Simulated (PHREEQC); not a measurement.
# Hard or scaling water

Make-up at 80 °C: 0.075 mol MgCl2, 0.02 mol Na2SO4 and 0.00027 mol KCl per kg of water. It is in equilibrium with CO2 at log p = 0 (atm). Otherwise closed; pH follows from the charge balance.

The numbers come from PHREEQC with the ion-association model, wateq4f.dat.

Each row changes one thing in this solution. Precipitation was switched off in this run.

| case | pH | ionic strength (mol/kgw) | Mg+2 (mol/kgw) | SO4-2 (mol/kgw) | HCO3- (mol/kgw) | HSO4- (mol/kgw) | SI of Epsomite (MgSO4:7H2O) | SI of Magnesite (MgCO3) |
|---|---|---|---|---|---|---|---|---|
| as made | 4.12 | 0.225 | 0.0600 | 0.00468 | 0.000107 | 4.94e-5 | -2.89 | -3.14 |
| 0.0044 mol/kgw HI added | 2.63 | 0.231 | 0.0611 | 0.00437 | 3.48e-6 | 0.00141 | -2.92 | -6.11 |
| Na2SO4 replaced by MgSO4 at the same molality | 4.10 | 0.241 | 0.0790 | 0.00399 | 0.000101 | 4.39e-5 | -2.86 | … |
| 0.0014 mol/kgw BaCl2 added | 4.12 | … | 0.0602 | 0.00468 | 0.000107 | 4.95e-5 | -2.89 | -3.14 |
| temperature from 80 to 85 °C | 4.15 | 0.224 | 0.0598 | 0.00447 | 0.000103 | 5.10e-5 | -2.95 | -3.09 |

Question: Some entries are withheld; supply them.

Answer: 
- Na2SO4 replaced by MgSO4 at the same molality, SI of Magnesite (MgCO3): -3.08
- 0.0014 mol/kgw BaCl2 added, ionic strength (mol/kgw): 0.229

Some of these states are supersaturated (in Barite, for instance). At this temperature some constants are extrapolated from 25 °C, and those without enthalpy data are left unchanged.
